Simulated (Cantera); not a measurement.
Input: 1 mol CHF₃, held at 1952 °C and 0.110 bar.

Cantera equilibrium calculation (NASA polynomials, part measured and part estimated; ideal gas, pure solids and liquids). Candidate condensed phases: C, C₆H₆, C₇H₈, C₈H₁₈; 95 gas species. Gases not in the tables: C₂F₆ and larger saturated fluorocarbons. Equilibrium is a limit: real reactors are often held back by kinetics, nucleation or transport.

Base state: HF 0.621, CF₄ 0.253, CF₂ 0.0897, F 0.0289, CF₃ 0.00704, CF 0.000361, CHF₃ 1.45e-5 (mole fractions); condensed: C(graphite).

What changes in the equilibrium state with this change: temperature from 1952 °C to 525 °C?


| species | before | after |
|---|---|---|
| HF | 0.621 | 0.667 |
| CF₄ | 0.253 | 0.333 |
| CHF₃ | 1.45e-5 | 2.78e-7 |
| CF₂ | 0.0897 | <1e-9 |
| F | 0.0289 | <1e-9 |
| CF₃ | 0.00704 | <1e-9 |
| CF | 0.000361 | <1e-9 |
| C(graphite), mol | 0.436 | 0.500 |
Condensed phases not in the tables: fluorocarbon polymer.
